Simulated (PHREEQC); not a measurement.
0.031 g of hydrous ferric oxide (600 m²/g; 0.2 weak and 0.005 strong sites per Fe, Dzombak-Morel constants, diffuse double layer) in 1 kg of water with 0.01 mol/kgw of an inert sodium salt and 0.026 mmol/kgw Na2SO4, 0.081 mmol/kgw MgCl2 and 0.026 mmol/kgw ZnCl2, at 25 °C; the pH is set by adding NaOH or the inert anion's acid. Oxygen alone is held at its pressure in air (log pO2 = -0.68). The system is closed to CO2. No solid was allowed to form.

Model: ion-association model, wateq4f.dat, run in PHREEQC.

```json
[
 {"pH": "3", "S sorbed (%)": "91.0", "Mg sorbed (%)": "0.0", "Zn sorbed (%)": "0.0", "surface charge σ (C/m²)": "0.117", "surface potential ψ (mV)": "150"},
 {"pH": "4", "S sorbed (%)": "84.9", "Mg sorbed (%)": "0.0", "Zn sorbed (%)": "0.0", "surface charge σ (C/m²)": "0.092", "surface potential ψ (mV)": "140"},
 {"pH": "4.5", "S sorbed (%)": "75.5", "Mg sorbed (%)": "0.0", "Zn sorbed (%)": "0.0", "surface charge σ (C/m²)": "0.076", "surface potential ψ (mV)": "131"},
 {"pH": "5.5", "S sorbed (%)": "43.1", "Mg sorbed (%)": "0.0", "Zn sorbed (%)": "2.0", "surface charge σ (C/m²)": "0.048", "surface potential ψ (mV)": "108"},
 {"pH": "6", "S sorbed (%)": "25.3", "Mg sorbed (%)": "0.0", "Zn sorbed (%)": "5.5", "surface charge σ (C/m²)": "0.037", "surface potential ψ (mV)": "96"},
 {"pH": "7", "S sorbed (%)": "3.7", "Mg sorbed (%)": "0.1", "Zn sorbed (%)": "25.0", "surface charge σ (C/m²)": "0.020", "surface potential ψ (mV)": "67"},
 {"pH": "8", "S sorbed (%)": "0.4", "Mg sorbed (%)": "0.9", "Zn sorbed (%)": "77.5", "surface charge σ (C/m²)": "0.012", "surface potential ψ (mV)": "44"},
 {"pH": "8.5", "S sorbed (%)": "0.1", "Mg sorbed (%)": "3.4", "Zn sorbed (%)": "88.0", "surface charge σ (C/m²)": "0.007", "surface potential ψ (mV)": "30"},
 {"pH": "9.5", "S sorbed (%)": "0.0", "Mg sorbed (%)": "21.3", "Zn sorbed (%)": "58.6", "surface charge σ (C/m²)": "0.002", "surface potential ψ (mV)": "7"},
 {"pH": "10", "S sorbed (%)": "0.0", "Mg sorbed (%)": "34.1", "Zn sorbed (%)": "25.1", "surface charge σ (C/m²)": "0.000", "surface potential ψ (mV)": "-1"},
 {"pH": "11", "S sorbed (%)": "0.0", "Mg sorbed (%)": "42.0", "Zn sorbed (%)": "4.9", "surface charge σ (C/m²)": "-0.002", "surface potential ψ (mV)": "-8"}
]
```

Along this series the solution becomes supersaturated in solids that the run did not let form, among them Brucite, Zn(OH)2-e. The oxide is taken as insoluble; below pH 4 it would dissolve.
